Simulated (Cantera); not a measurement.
# Equilibrium for sublimation and decomposition of ceramics: SiO₂ + Si + H₂

A closed system holds: 1 mol SiO₂, a varied amount of Si, 0.042 mol H₂, equilibrated at 0.133 bar.

Equilibrium computed with Cantera from the NASA thermochemical tables; the gas is ideal and each condensed phase is pure. Candidate condensed phases: H₂O, Si, SiO₂; 18 gas species. Each liquid is taken as pure. Mutual solubility and eutectic melting of coexisting phases are not modelled. The tables hold silica as quartz up to 1696 K and as liquid above; real silica turns to tridymite and cristobalite and melts near 1996 K. Kinetics and transport are ignored.

Task: Map the stable condensed phases over T = 1575, 1625, 1675, 1725, 1775, 1825, 1875, 1925, 1975, 2025, 2075, 2125 K and n(Si) in mol = 0.0017, 0.0027, 0.0043, 0.0068, 0.011, 0.017, 0.027, 0.043, 0.068, 0.11.

Result: 
```
T in K \ n(Si) in mol
         0.0017 0.0027 0.0043 0.0068  0.011  0.017  0.027  0.043  0.068   0.11
   2125       A      A      A      A      A      A      A      A      A      A
   2075       A      A      A      A      A      A      A      A      A      A
   2025       A      A      A      A      A      A      A      A      A      A
   1975       A      A      A      A      A      A      A      A      A      A
   1925       A      A      A      A      A      A      A      A      A      A
   1875       A      A      A      A      A      A      A      A      B      B
   1825       A      A      A      A      A      B      B      B      B      B
   1775       A      A      A      B      B      B      B      B      B      B
   1725       A      A      B      B      B      B      B      B      B      B
   1675       B      B      B      B      B      B      B      B      B      B
   1625       B      B      B      B      B      B      B      B      B      B
   1575       B      B      B      B      B      B      B      B      B      B
```
A: SiO₂; B: Si + SiO₂.
